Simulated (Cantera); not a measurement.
Input (Python, Cantera) and output of one run.

```python
import numpy as np
import cantera as ct

gas_names = """
    C CF CF2 CF3 CF4 CH CHF3 CH2 CH2F2 CH3 CH3F CH4 C2 C2F2 C2F4 C2H C2HF C2H2,acetylene C2H2,vinylidene
    C2H3,vinyl C2H4 C2H5 C2H6 C3 C3H3,propargyl C3H4,allene C3H4,propyne C3H4,cyclo- C3H5,allyl
    C3H6,propylene C3H6,cyclo- C3H7,n-propyl C3H7,i-propyl C3H8 C4 C4H2 C4H4,1,3-cyclo- C4H6,butadiene
    C4H6,2-butyne C4H6,cyclo- C4H8,1-butene C4H8,cis2-buten C4H8,tr2-butene C4H8,isobutene C4H8,cyclo-
    C4H9,n-butyl C4H9,i-butyl C4H9,s-butyl C4H9,t-butyl C4H10,isobutane C4H10,n-butane C5 C5H6,1,3cyclo-
    C5H8,cyclo- C5H10,1-pentene C5H10,cyclo- C5H11,pentyl C5H11,t-pentyl C5H12,n-pentane C5H12,i-pentane
    CH3C(CH3)2CH3 C6H2 C6H5,phenyl C6H6 C6H10,cyclo- C6H12,1-hexene C6H12,cyclo- C6H13,n-hexyl
    C7H7,benzyl C7H8 C7H14,1-heptene C7H15,n-heptyl C7H16,n-heptane C8H8,styrene C8H10,ethylbenz
    C8H16,1-octene C8H17,n-octyl C8H18,isooctane C8H18,n-octane C9H19,n-nonyl C10H8,naphthale
    C10H21,n-decyl C12H9,o-bipheny C12H10,bipheny F F2 H HF H2 H2F2 H3F3 H4F4 H5F5 H6F6 H7F7
""".split()
cond_names = """
    C(gr) C6H6(L) C7H8(L) C8H18(L),n-octa
""".split()


def load(file, names, dense=False):
    # The tables refer to 1 bar. Condensed volumes are neglected.
    table = {s.name: s for s in ct.Species.list_from_file(file)}
    out = []
    for n in names:
        d = dict(table[n].input_data)
        d["thermo"] = dict(d["thermo"], **{"reference-pressure": 1e5})
        if dense:
            d["equation-of-state"] = {"model": "constant-volume", "density": "1e6 g/cm^3"}
        out.append(ct.Species.from_dict(d))
    return out


gas = ct.Solution(thermo="ideal-gas", species=load("nasa_gas.yaml", gas_names))
cond = {s.name: ct.Solution(thermo="fixed-stoichiometry", species=[s], name=s.name)
        for s in load("nasa_condensed.yaml", cond_names, dense=True)}
atoms = {
    'CH3F': {'C': 1, 'H': 3, 'F': 1},
    'F2': {'F': 2},
}
top_T = {'C(gr)': 4500}  # K; cautious upper limits of use, not melting points


def equilibrate(T, P, feed):
    n = {}
    for name, mol in feed.items():
        for a, k in atoms[name].items():
            n[a] = n.get(a, 0.0) + k * mol
    gas.TPX = T, P, n
    mass = sum(n.values()) * gas.mean_molecular_weight
    gas.equilibrate("TP")
    valid = [c for c in cond.values() if c.min_temp <= T <= top_T.get(c.name, c.max_temp)]
    mix = ct.Mixture([(gas, mass / gas.mean_molecular_weight)] + [(c, 0.0) for c in valid])
    mix.T, mix.P = T, P
    mix.equilibrate("TP", solver="vcs", rtol=1e-11, max_steps=5000)
    return mix


results = []
feed = {'CH3F': 1, 'F2': 0.88}  # mol
T = 2425  # K
P = 100000  # Pa
mix = equilibrate(T, P, feed)
results.append((T, P, feed, dict(zip(mix.species_names, mix.species_moles))))
print(gas.report(threshold=0.001))
for i in range(1, mix.n_phases):
    print(f"{mix.phase(i).name:16s} {mix.phase_moles(i):12.5e} mol")
```

It prints:

```
       temperature   2425 K
          pressure   1e+05 Pa
           density   0.095369 kg/m^3
  mean mol. weight   19.229 kg/kmol
   phase of matter   gas

                          1 kg             1 kmol
                     ---------------   ---------------
          enthalpy       -1.0002e+07       -1.9232e+08  J
   internal energy        -1.105e+07       -2.1249e+08  J
           entropy             12365        2.3776e+05  J/K
    Gibbs function       -3.9986e+07       -7.6889e+08  J
 heat capacity c_p            1825.1             35094  J/K
 heat capacity c_v            1392.7             26780  J/K

                      mass frac. Y      mole frac. X     chem. pot. / RT
                     ---------------   ---------------   ---------------
                 H        0.00018665         0.0035605           -11.671
                HF           0.99506           0.95639           -38.849
                H2         0.0041493          0.039577           -23.341
     [  +92 minor]        0.00060087         0.0004746

C(gr)             9.98162e-01 mol
```

These are equilibrium values from Cantera (NASA tables, ideal gas, pure condensed phases), not measurements of a reactor.
